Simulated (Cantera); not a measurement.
Mixture: C₂H₄ : O₂ : N₂ = 1 : 5.66 : 21.3 (molar parts), equivalence ratio 0.53, at 40.0 bar, adiabatic and at constant volume. Ignition delay is the time to a rise of 400 K.

Cantera simulation using GRI-Mech 3.0 (53 species, 325 reactions); the numbers are that mechanism's predictions, not measurements. GRI-Mech 3.0 was tuned for natural gas; its chemistry of ethylene as a main component is partial and can be far from experiment. The pressure lies above the range GRI-Mech 3.0 was tuned for (to about 10 atm).

### Question
What does this change do: 0.3 parts H2O added?

### Answer
```tsv
quantity	before	after
delay at 1000 K	9.45 ms	3.15 ms
delay at 1075 K	7.05 ms	1.91 ms
delay at 1150 K	2.48 ms	0.911 ms
delay at 1225 K	0.668 ms	0.335 ms
delay at 1300 K	0.167 ms	0.108 ms
delay at 1375 K	44.7 µs	34.7 µs
apparent activation energy between 1225 and 1375 K	250 kJ/mol	210 kJ/mol
```

### Question
What does this change do: 0.064 parts H2 added?

### Answer
```json
[
 {"quantity": "delay at 1000 K", "before": "9.45 ms", "after": "3.49 ms"},
 {"quantity": "delay at 1075 K", "before": "7.05 ms", "after": "1.17 ms"},
 {"quantity": "delay at 1150 K", "before": "2.48 ms", "after": "0.469 ms"},
 {"quantity": "delay at 1225 K", "before": "0.668 ms", "after": "0.185 ms"},
 {"quantity": "delay at 1300 K", "before": "0.167 ms", "after": "67.6 µs"},
 {"quantity": "delay at 1375 K", "before": "44.7 µs", "after": "23.8 µs"},
 {"quantity": "apparent activation energy between 1225 and 1375 K", "before": "250 kJ/mol", "after": "190 kJ/mol"}
]
```
